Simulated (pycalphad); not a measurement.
An equivalent pycalphad script:

```python
from pycalphad import Database, equilibrium, calculate, variables as v
import numpy as np
db = Database('COST507.tdb')
comps = ['TI', 'SI', 'VA']
phases = ['BCC_A2', 'DIAMOND_A4', 'HCP_A3', 'LIQUID', 'SI2TI', 'SI3TI5', 'SI4TI5', 'SITI', 'SITI3']
eq = equilibrium(db, comps, phases, {v.X('SI'): 0.2325, v.T: np.arange(2600, 499, -40), v.P: 101325, v.N: 1}, output=['HM', 'SM'])
```

CALPHAD calculation (pycalphad, COST 507 light-alloy database (1999)), 1 atm. The data set is of 1999 and partly superseded. Phase fractions are per mole of atoms. Diffusion is slow at the low end, where real alloys seldom reach equilibrium.

Results at three of the temperatures:

```
T = 2280.00 K, P = 101325 Pa, N = 1 mol of atoms
G = -193372 J/mol, H = 45785 J/mol, S = 104.89 J/(mol K)  (SER reference)
chemical potentials (J/mol): Ti -166090, Si -283432
phase             fraction      x(Ti)      x(Si)
LIQUID              1.0000     0.7675     0.2325
```

```
T = 2240.00 K, P = 101325 Pa, N = 1 mol of atoms
G = -189191 J/mol, H = 44111 J/mol, S = 104.15 J/(mol K)  (SER reference)
chemical potentials (J/mol): Ti -161828, Si -279518
phase             fraction      x(Ti)      x(Si)
LIQUID              1.0000     0.7675     0.2325
```

```
T = 1280.00 K, P = 101325 Pa, N = 1 mol of atoms
G = -105323 J/mol, H = -17296 J/mol, S = 68.77 J/(mol K)  (SER reference)
chemical potentials (J/mol): Ti -64935, Si -238647
phase             fraction      x(Ti)      x(Si)
SITI3               0.9235     0.7500     0.2500
BCC_A2              0.0765     0.9786     0.0214
```

Changes of the phase set, refined by bisection:

```
T (K)        phases above     phases below
--------  ---------------  ---------------
2073.7             LIQUID  LIQUID + SI3TI5
1613 ± 1  LIQUID + SI3TI5  BCC_A2 + SI3TI5
1443.2    BCC_A2 + SI3TI5   BCC_A2 + SITI3
1139.4     BCC_A2 + SITI3   HCP_A3 + SITI3
```

Database names, with the compositions (at.%) that they take in these runs: SI3TI5: Ti 63 Si 36; SITI3: Ti 75 Si 25. BCC_A2 is bcc; HCP_A3 is hcp.
